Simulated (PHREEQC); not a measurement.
Ca(OH)2 is added in steps, without added water, to 1 kg of water holding 8.8 mmol/kgw HF, 2.2 mmol/kgw KF and 0.0011 mmol/kgw H4SiO4, at 20 °C. O2 is buffered at 0.21 atm. No CO2 enters from the air. Nothing may precipitate in this run.

Base run: PHREEQC, ion-association model, phreeqc.dat. Each further column changes one thing. The table gives pH.

| Ca(OH)2 added (mol) | base | 0.0002 mol/kgw LiBr added | KF from 0.0022 to 0.0044 mol/kgw | solids may form |
|---|---|---|---|---|
| 0 | 2.82 | 2.82 | 2.96 | 2.82 |
| 0.0005333 | 2.94 | 2.94 | 3.07 | 2.87 |
| 0.001067 | 3.06 | 3.06 | 3.18 | 2.92 |
| 0.0016 | 3.19 | 3.19 | 3.30 | 2.98 |
| 0.002133 | 3.34 | 3.34 | 3.44 | 3.05 |
| 0.002667 | 3.50 | 3.50 | 3.59 | 3.15 |
| 0.0032 | 3.70 | 3.70 | 3.79 | 3.29 |
| 0.003733 | 4.00 | 4.00 | 4.08 | 3.51 |
| 0.004267 | 4.74 | 4.74 | 4.82 | 4.18 |
| 0.0048 | 10.98 | 10.98 | 10.98 | 11.04 |
| 0.005333 | 11.35 | 11.34 | 11.34 | 11.41 |
| 0.005867 | 11.54 | 11.54 | 11.54 | 11.60 |
| 0.0064 | 11.67 | 11.67 | 11.67 | 11.73 |

In at least one series the solution becomes supersaturated in solids that the run did not let form, among them Fluorite. SiF6-2 is the database's only silicon fluoride. Solids allowed in the column 'solids may form': Fluorite, Chalcedony.
